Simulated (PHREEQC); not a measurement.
PHREEQC input (ion-association model, phreeqc.dat):

```
SOLUTION 1
  temp 25
  units mol/kgw
  pH 7 charge
  S(6) 0.095
  Cu(2) 0.095
  Cl 0.0054
  Fe(3) 0.0018
END
```

Output (species under 1e-12 mol/kgw left out):

```
Initial solution 1.

-----------------------------Solution composition------------------------------

	Elements           Molality       Moles

	Cl                5.400e-03   5.400e-03
	Cu(2)             9.500e-02   9.500e-02
	Fe(3)             1.800e-03   1.800e-03
	S(6)              9.500e-02   9.500e-02

----------------------------Description of solution----------------------------

                                       pH  =   3.583      Charge balance
                                       pe  =   4.000
    Specific Conductance (µS/cm,  25°C)  = 8654
                        Density (g/cm³)  =   1.01227
                               Volume (L)  =   1.00316
                        Activity of water  =   0.997
                 Ionic strength (mol/kgw)  =   2.015e-01
                       Mass of water (kg)  =   1.000e+00
                 Total alkalinity (eq/kg)  =  -3.600e-03
                       Temperature (°C)  =  25.00
                  Electrical balance (eq)  =  -1.582e-12
 Percent error, 100*(Cat-|An|)/(Cat+|An|)  =  -0.00
                               Iterations  =  10
                                  Total H  = 1.110141e+02
                                  Total O  = 5.588703e+01

----------------------------Distribution of species----------------------------

                                               Log       Log       Log    mole V
   Species          Molality    Activity  Molality  Activity     Gamma  cm³/mol

   H+              3.279e-04   2.615e-04    -3.484    -3.583    -0.098      0.00
   OH-             5.467e-11   3.861e-11   -10.262   -10.413    -0.151     -3.50
   H2O             5.551e+01   9.974e-01     1.744    -0.001     0.000     18.07
Cl            5.400e-03
   Cl-             5.171e-03   3.698e-03    -2.286    -2.432    -0.146     18.46
   CuCl+           2.263e-04   1.624e-04    -3.645    -3.789    -0.144      1.14
   FeCl+2          1.576e-06   4.682e-07    -5.802    -6.330    -0.527     (0)
   CuCl2           3.079e-07   3.225e-07    -6.512    -6.491     0.020     31.02
   FeCl2+          1.047e-08   7.732e-09    -7.980    -8.112    -0.132     (0)
   CuCl3-          5.895e-12   4.231e-12   -11.230   -11.374    -0.144     (0)
   FeCl3           2.729e-12   2.859e-12   -11.564   -11.544     0.020     (0)
Cu(2)         9.500e-02
   Cu+2            4.997e-02   1.632e-02    -1.301    -1.787    -0.486    -25.75
   CuSO4           4.481e-02   4.693e-02    -1.349    -1.329     0.020     13.09
   CuCl+           2.263e-04   1.624e-04    -3.645    -3.789    -0.144      1.14
   CuOH+           8.675e-07   6.226e-07    -6.062    -6.206    -0.144     (0)
   Cu2(OH)2+2      5.474e-07   1.696e-07    -6.262    -6.770    -0.509     (0)
   CuCl2           3.079e-07   3.225e-07    -6.512    -6.491     0.020     31.02
   Cu(OH)2         4.738e-09   4.963e-09    -8.324    -8.304     0.020     (0)
   CuCl3-          5.895e-12   4.231e-12   -11.230   -11.374    -0.144     (0)
Fe(3)         1.800e-03
   FeSO4+          8.770e-04   6.475e-04    -3.057    -3.189    -0.132     (0)
   FeOH+2          3.476e-04   1.033e-04    -3.459    -3.986    -0.527     (0)
   Fe(SO4)2-       2.674e-04   1.995e-04    -3.573    -3.700    -0.127     (0)
   Fe(OH)2+        1.749e-04   1.305e-04    -3.757    -3.885    -0.127     (0)
   Fe+3            3.221e-05   4.193e-06    -4.492    -5.378    -0.885     (0)
   Fe2(OH)2+4      3.111e-05   2.870e-07    -4.507    -6.542    -2.035     (0)
   Fe3(OH)4+5      1.183e-05   7.823e-09    -4.927    -8.107    -3.180     (0)
   FeCl+2          1.576e-06   4.682e-07    -5.802    -6.330    -0.527     (0)
   FeHSO4+2        1.463e-06   4.533e-07    -5.835    -6.344    -0.509     (0)
   Fe(OH)3         6.120e-08   6.411e-08    -7.213    -7.193     0.020     (0)
   FeCl2+          1.047e-08   7.732e-09    -7.980    -8.112    -0.132     (0)
   FeCl3           2.729e-12   2.859e-12   -11.564   -11.544     0.020     (0)
S(6)          9.500e-02
   SO4-2           4.830e-02   1.408e-02    -1.316    -1.851    -0.535     16.09
   CuSO4           4.481e-02   4.693e-02    -1.349    -1.329     0.020     13.09
   FeSO4+          8.770e-04   6.475e-04    -3.057    -3.189    -0.132     (0)
   HSO4-           4.798e-04   3.580e-04    -3.319    -3.446    -0.127     40.65
   Fe(SO4)2-       2.674e-04   1.995e-04    -3.573    -3.700    -0.127     (0)
   FeHSO4+2        1.463e-06   4.533e-07    -5.835    -6.344    -0.509     (0)

------------------------------Saturation indices-------------------------------

  Phase               SI** log IAP   log K(298 K,   1 atm)

  Fe(OH)3(a)        0.48      5.37    4.89  Fe(OH)3
  Goethite          6.37      5.37   -1.00  FeOOH
  H2(g)           -15.21    -18.32   -3.10  H2
  H2O(g)           -1.50     -0.00    1.50  H2O
  Hematite         14.75     10.74   -4.01  Fe2O3
  O2(g)           -52.86    -55.75   -2.89  O2

**For a gas, SI = log10(fugacity). Fugacity = pressure * phi / 1 atm.
  For ideal gases, phi = 1.
```

This is a speciation only: nothing precipitates in the calculation. The solution is supersaturated, for example in Fe(OH)3(a), Hematite (slow to form), so a real one may precipitate; this is no full list. Rows of some solids may be left out of the saturation table. The pe isn't typed and stays at its default of 4, so the indices of metals, sulfur and redox gases mean little.
